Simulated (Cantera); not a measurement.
Standard-state values (1 bar) from the NASA 1993 polynomials, evaluated with Cantera. Values are per mole of reaction as written; species without (g) are pure solids or liquids, kept so even where they would boil at 1 bar. VN, VO: taken at fixed stoichiometry.

2 V₂O₅ + 3 VN ⇌ 7 VO + 3 NO(g), with ΔH° = 1004.1 kJ and ΔS° = 532.9 J/K at 300 K.

Problem. How far is the shortcut ΔG° ≈ ΔH°(300 K) − T·ΔS°(300 K) from the full temperature-dependent value at 823, 923, 1023, 1123, 1223, 1323, 1423 K?

Solution. 
```csv
T (K),shortcut (kJ),full (kJ),difference (kJ),difference in log10 K,condensed phases
823,565.5,564.1,1.4,-0.09,"V₂O₅(s), VN(s), VO(s)"
923,512.2,511.0,1.2,-0.07,"V₂O₅(s), VN(s), VO(s)"
1023,458.9,468.9,-10.0,0.51,"V₂O₅(l), VN(s), VO(s)"
1123,405.6,429.7,-24.1,1.12,"V₂O₅(l), VN(s), VO(s)"
1223,352.3,390.6,-38.3,1.64,"V₂O₅(l), VN(s), VO(s)"
1323,299.0,351.4,-52.4,2.07,"V₂O₅(l), VN(s), VO(s)"
1423,245.7,312.2,-66.5,2.44,"V₂O₅(l), VN(s), VO(s)"
```
The shortcut ignores heat capacities and the phase changes listed.
